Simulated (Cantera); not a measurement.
Charge: 1 mol CO, 0.08 mol NH3, at 1925 °C and 26.0 mbar.

These are equilibrium values from Cantera (NASA tables, ideal gas, pure condensed phases), not measurements of a reactor. Candidate condensed phases: C, C6H6, C7H8, C8H18, H2O; 136 gas species. Rates play no part.

Base state: CO 0.857, H2 0.0975, N2 0.0343, H 0.0108, HCN 2.31e-5, CO2 1.56e-5 (mole fractions); condensed: gas only.

Q: What changes in the equilibrium state with this change: temperature from 1925 °C to 252 °C?

A: 
```json
[
 {"species": "CO2", "before": "1.56e-5", "after": "0.738"},
 {"species": "H2O", "before": "9.35e-6", "after": "0.179"},
 {"species": "N2", "before": "0.0343", "after": "0.0662"},
 {"species": "CO", "before": "0.857", "after": "0.000585"},
 {"species": "H", "before": "0.0108", "after": "<1e-9"},
 {"species": "H2", "before": "0.0975", "after": "0.0123"},
 {"species": "CH4", "before": "<1e-9", "after": "0.00390"},
 {"species": "HCN", "before": "2.31e-5", "after": "<1e-9"},
 {"species": "C(graphite), mol", "before": "0", "after": "0.551"}
]
```
